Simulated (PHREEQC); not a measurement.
Part of a PHREEQC output (ion-association model, phreeqc.dat) (species under 1e-09 mol/kgw left out):

```
Initial solution 1.

-----------------------------Solution composition------------------------------

	Elements           Molality       Moles

	F                 3.745e-01   3.745e-01
	N(-3)             1.164e-01   1.164e-01
	Si                5.800e-02   5.800e-02

----------------------------Description of solution----------------------------

                                       pH  =   2.399      Charge balance
                                       pe  =   4.000
    Specific Conductance (µS/cm,  25°C)  = 8497
                        Density (g/cm³)  =   1.00294
                               Volume (L)  =   1.00791
                        Activity of water  =   0.997
                 Ionic strength (mol/kgw)  =   1.794e-01
                       Mass of water (kg)  =   1.000e+00
                 Total alkalinity (eq/kg)  =  -2.580e-01
                       Temperature (°C)  =  25.00
                  Electrical balance (eq)  =  -1.494e-13
 Percent error, 100*(Cat-|An|)/(Cat+|An|)  =  -0.00
                               Iterations  =  10
                                  Total H  = 1.115042e+02
                                  Total O  = 5.550622e+01

----------------------------Distribution of species----------------------------

                                               Log       Log       Log    mole V
   Species          Molality    Activity  Molality  Activity     Gamma  cm³/mol

   H+              4.971e-03   3.986e-03    -2.304    -2.399    -0.096      0.00
   H2O             5.551e+01   9.965e-01     1.744    -0.002     0.000     18.07
F             3.745e-01
   SiF6-2          5.800e-02   1.794e-02    -1.237    -1.746    -0.510     44.05
   HF              2.063e-02   2.150e-02    -1.685    -1.667     0.018     12.50
   F-              5.026e-03   3.597e-03    -2.299    -2.444    -0.145     -0.95
   HF2-            3.951e-04   2.968e-04    -3.403    -3.528    -0.124     22.43
N(-3)         1.164e-01
   NH4+            1.164e-01   8.051e-02    -0.934    -1.094    -0.160     18.24
   NH3             1.104e-08   1.151e-08    -7.957    -7.939     0.018     24.42
Si            5.800e-02
   SiF6-2          5.800e-02   1.794e-02    -1.237    -1.746    -0.510     44.05
   H4SiO4          2.051e-08   2.137e-08    -7.688    -7.670     0.018     52.08

------------------------------Saturation indices-------------------------------

  Phase               SI** log IAP   log K(298 K,   1 atm)

  Chalcedony       -4.12     -7.67   -3.55  SiO2
  H2(g)           -12.85    -15.95   -3.10  H2
  H2O(g)           -1.50     -0.00    1.50  H2O
  NH3(g)           -9.74     -7.94    1.80  NH3
  O2(g)           -57.59    -60.49   -2.89  O2
  Quartz           -3.69     -7.67   -3.98  SiO2
  SiO2(a)          -4.96     -7.67   -2.71  SiO2

**For a gas, SI = log10(fugacity). Fugacity = pressure * phi / 1 atm.
  For ideal gases, phi = 1.
```

### Question
What share of the F does its main species hold, and what mean charge does dissolved F carry?

### Answer
SiF6-2 holds 93 % of the F; over all its species the charge per F is -0.32.

Precipitation was switched off in this run. SiF6-2 is the database's only silicon fluoride. Rows of some solids may be left out of the saturation table. The pe isn't typed and stays at its default of 4, so the indices of metals, sulfur and redox gases mean little. The printed conductance leaves out ions that have no diffusion coefficient in the database.
